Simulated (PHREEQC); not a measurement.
Part of a PHREEQC output (ion-association model, phreeqc.dat) (species under 1e-09 mol/kgw left out):

```
Initial solution 1.

-----------------------------Solution composition------------------------------

	Elements           Molality       Moles

	B                 5.600e-03   5.600e-03
	Cl                7.800e-05   7.800e-05
	Cu(2)             1.400e-01   1.400e-01
	S(6)              1.400e-01   1.400e-01

----------------------------Description of solution----------------------------

                                       pH  =   4.191      Charge balance
                                       pe  =   4.000
    Specific Conductance (µS/cm,  49°C)  = 16854
                        Density (g/cm³)  =   1.01008
                               Volume (L)  =   1.01249
                        Activity of water  =   0.996
                 Ionic strength (mol/kgw)  =   2.708e-01
                       Mass of water (kg)  =   1.000e+00
                 Total alkalinity (eq/kg)  =  -7.800e-05
                       Temperature (°C)  =  49.00
                  Electrical balance (eq)  =   6.942e-12
 Percent error, 100*(Cat-|An|)/(Cat+|An|)  =   0.00
                               Iterations  =  10
                                  Total H  = 1.110298e+02
                                  Total O  = 5.608328e+01

----------------------------Distribution of species----------------------------

                                               Log       Log       Log    mole V
   Species          Molality    Activity  Molality  Activity     Gamma  cm³/mol

   H+              8.263e-05   6.435e-05    -4.083    -4.191    -0.109      0.00
   OH-             1.189e-09   7.983e-10    -8.925    -9.098    -0.173     -2.92
   H2O             5.551e+01   9.964e-01     1.744    -0.002     0.000     18.23
B             5.600e-03
   H3BO3           5.600e-03   5.960e-03    -2.252    -2.225     0.027     40.62
   H2BO3-          1.102e-07   7.994e-08    -6.958    -7.097    -0.139     (0)
Cl            7.800e-05
   Cl-             6.763e-05   4.616e-05    -4.170    -4.336    -0.166     18.79
   CuCl+           1.037e-05   7.105e-06    -4.984    -5.148    -0.164     -3.16
Cu(2)         1.400e-01
   CuSO4           7.215e-02   7.679e-02    -1.142    -1.115     0.027     15.31
   Cu+2            6.758e-02   1.927e-02    -1.170    -1.715    -0.545    -25.91
   Cu2(OH)2+2      1.275e-04   3.536e-05    -3.894    -4.452    -0.557     (0)
   CuCl+           1.037e-05   7.105e-06    -4.984    -5.148    -0.164     -3.16
   CuOH+           4.354e-06   2.984e-06    -5.361    -5.525    -0.164     (0)
   Cu(OH)2         9.070e-08   9.654e-08    -7.042    -7.015     0.027     (0)
S(6)          1.400e-01
   CuSO4           7.215e-02   7.679e-02    -1.142    -1.115     0.027     15.31
   SO4-2           6.760e-02   1.674e-02    -1.170    -1.776    -0.606     18.36
   HSO4-           2.550e-04   1.851e-04    -3.593    -3.733    -0.139     41.78

------------------------------Saturation indices-------------------------------

  Phase               SI** log IAP   log K(322 K,   1 atm)

  H2(g)           -16.49    -19.63   -3.14  H2
  H2O(g)           -0.94     -0.00    0.94  H2O
  O2(g)           -42.93    -45.96   -3.03  O2

**For a gas, SI = log10(fugacity). Fugacity = pressure * phi / 1 atm.
  For ideal gases, phi = 1.
```

What share of the Cl does its main species hold, and what mean charge does dissolved Cl carry?

Cl- holds 87 % of the Cl; over all its species the charge per Cl is -0.73.

No solid was allowed to form. Away from 25 °C the constants follow the database's enthalpies or fits; those with neither stay at their 25 °C values. Rows of some solids may be left out of the saturation table. The pe isn't typed and stays at its default of 4, so the indices of metals, sulfur and redox gases mean little. Solids whose constants lack an enthalpy keep their 25 °C log K in the table.
